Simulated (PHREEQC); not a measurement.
Dissolve 0.35 mol HF, 0.099 mol (NH4)2SiF6, 0.02 mol H3PO4 and 0.047 mol H2SO4 per kg of water at 25 °C. It is in equilibrium with CO2 at log p = -1 (atm). Otherwise closed; pH follows from the charge balance.

Model: ion-association model, phreeqc.dat, run in PHREEQC.

* **pH**: 1.19
* **ionic strength**: 0.387 mol/kgw
* **activity of water**: 0.987
* **density**: 1.013 g/cm³
* **total alkalinity**: -860 meq/kg

| species | molality | activity | log γ |
|---|---|---|---|
| HF | 0.330 | 0.361 | 0.039 |
| NH4+ | 0.192 | 0.118 | -0.210 |
| SiF6-2 | 0.0990 | 0.0233 | -0.628 |
| H+ | 0.0829 | 0.0641 | -0.112 |
| HSO4- | 0.0267 | 0.0195 | -0.136 |
| H3PO4 | 0.0172 | 0.0188 | 0.039 |
| SO4-2 | 0.0138 | 0.00313 | -0.643 |
| HF2- | 0.00711 | 0.00519 | -0.136 |
| NH4SO4- | 0.00652 | 0.00476 | -0.136 |
| F- | 0.00574 | 0.00375 | -0.185 |
| CO2 | 0.00311 | 0.00340 | 0.039 |

No solid was allowed to form. SiF6-2 is the database's only silicon fluoride.
